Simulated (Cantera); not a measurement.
A Cantera script and what it prints.

```python
import numpy as np
import cantera as ct

gas_names = """
    O2 N2
""".split()
cond_names = """
    AL(L) ALN(s) AL2O3(a)
""".split()


# ... load() reads the species with a 1 bar reference pressure and builds the phases ...
species = {s.name: s for s in load("nasa_gas.yaml", gas_names) + load("nasa_condensed.yaml", cond_names)}
T = 975
g = {n: (s.thermo.h(T) - T * s.thermo.s(T)) / (ct.gas_constant * T * np.log(10)) for n, s in species.items()}
valid = cond_names  # the entries whose range holds T


def stable(la, lb):
    # potentials (over RT ln 10) of the two non-metals from log10 p(O2) and log10 p(N2) in bar
    mu = {}
    mu["O"] = (g["O2"] + la) / 2
    mu["N"] = (g["N2"] + lb) / 2
    cost = {}
    for n in valid:
        c = species[n].composition
        cost[n] = (g[n] - sum(c.get(e, 0) * m for e, m in mu.items())) / c["Al"]
    return min(cost, key=cost.get)


results = []
for lb in [0, -2.1, -4.2, -6.3, -8.4, -10.6, -12.7, -14.8, -16.9, -19]:
    row = [stable(la, lb) for la in [-45, -43, -40.9, -38.9, -36.8, -34.8, -32.7, -30.7, -28.6, -26.6, -24.5, -22.5, -20.5, -18.4, -16.4, -14.3, -12.3, -10.2, -8.2, -6.1, -4.1, -2, 0]]
    results.append(row)
    print(f"{lb:6.1f}  " + " ".join(f"{valid.index(n):x}" for n in row))
print("key: " + ", ".join(f"{i:x} {n}" for i, n in enumerate(valid)))
```

It prints:

```
   0.0  1 1 1 1 1 1 2 2 2 2 2 2 2 2 2 2 2 2 2 2 2 2 2
  -2.1  1 1 1 1 1 2 2 2 2 2 2 2 2 2 2 2 2 2 2 2 2 2 2
  -4.2  1 1 1 1 1 2 2 2 2 2 2 2 2 2 2 2 2 2 2 2 2 2 2
  -6.3  1 1 1 1 2 2 2 2 2 2 2 2 2 2 2 2 2 2 2 2 2 2 2
  -8.4  1 1 1 2 2 2 2 2 2 2 2 2 2 2 2 2 2 2 2 2 2 2 2
 -10.6  1 1 1 2 2 2 2 2 2 2 2 2 2 2 2 2 2 2 2 2 2 2 2
 -12.7  1 1 2 2 2 2 2 2 2 2 2 2 2 2 2 2 2 2 2 2 2 2 2
 -14.8  1 2 2 2 2 2 2 2 2 2 2 2 2 2 2 2 2 2 2 2 2 2 2
 -16.9  1 2 2 2 2 2 2 2 2 2 2 2 2 2 2 2 2 2 2 2 2 2 2
 -19.0  2 2 2 2 2 2 2 2 2 2 2 2 2 2 2 2 2 2 2 2 2 2 2
key: 0 AL(L), 1 ALN(s), 2 AL2O3(a)
```

Source: NASA polynomial tables (part measured, part estimated), evaluated in Cantera.
